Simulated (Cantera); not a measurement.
# Premixed flame

A freely propagating, adiabatic, planar premixed flame of C2H4 : O2 : N2 = 1 : 4.17 : 15.7 (molar parts), equivalence ratio 0.72, unburnt at 500 K and 188 Torr; mixture-averaged transport, grid criteria slope 0.08 and curve 0.16, no radiation.

Computed with Cantera and GRI-Mech 3.0 (53 species, 325 reactions). GRI-Mech 3.0 was tuned for natural gas; its chemistry of ethylene as a main component is partial and can be far from experiment. Burning velocities carry a grid error of a few per cent, more on coarse grids.

| z (mm) | T (K) | u (m/s) | x C2H4 | x O2 | x NO | x NO2 | x C2H6 | x CH2O |
|---|---|---|---|---|---|---|---|---|
| -3.16 | 500 | 1.65 | 0.0479 | 0.200 | <1e-8 | <1e-8 | <1e-8 | 1.07e-8 |
| -2.11 | 500 | 1.65 | 0.0479 | 0.200 | <1e-8 | <1e-8 | 1.24e-8 | 3.07e-7 |
| -1.58 | 501 | 1.66 | 0.0478 | 0.199 | <1e-8 | <1e-8 | 1.64e-7 | 3.27e-6 |
| -1.05 | 511 | 1.69 | 0.0476 | 0.199 | <1e-8 | <1e-8 | 2.23e-6 | 3.15e-5 |
| -0.527 | 705 | 2.36 | 0.0417 | 0.184 | 5.39e-8 | <1e-8 | 0.000121 | 0.000709 |
| -0.264 | 1067 | 3.62 | 0.0265 | 0.153 | 2.47e-7 | <1e-8 | 0.000168 | 0.00122 |
| 0 | 1440 | 4.95 | 0.00799 | 0.115 | 7.53e-7 | <1e-8 | 2.89e-5 | 0.000645 |
| 0.264 | 1621 | 5.61 | 0.000776 | 0.0907 | 1.59e-6 | <1e-8 | 6.46e-7 | 0.000149 |
| 0.527 | 1667 | 5.76 | 2.95e-5 | 0.0797 | 2.36e-6 | <1e-8 | <1e-8 | 1.28e-5 |
| 1.05 | 1703 | 5.86 | 2.74e-8 | 0.0714 | 3.59e-6 | <1e-8 | <1e-8 | 5.24e-8 |
| 2.11 | 1752 | 5.99 | <1e-8 | 0.0659 | 5.90e-6 | <1e-8 | <1e-8 | <1e-8 |
| 4.22 | 1815 | 6.17 | <1e-8 | 0.0632 | 1.01e-5 | <1e-8 | <1e-8 | <1e-8 |
| 8.44 | 1892 | 6.40 | <1e-8 | 0.0617 | 1.71e-5 | <1e-8 | <1e-8 | <1e-8 |
x: mole fraction of selected species; z is measured from the peak of heat release.

The laminar burning velocity is 165 cm/s and the thermal thickness is 1.05 mm. The peak x(C2H6) is 0.000192 and the peak x(CH2O) is 0.00123. The grid points is 152.
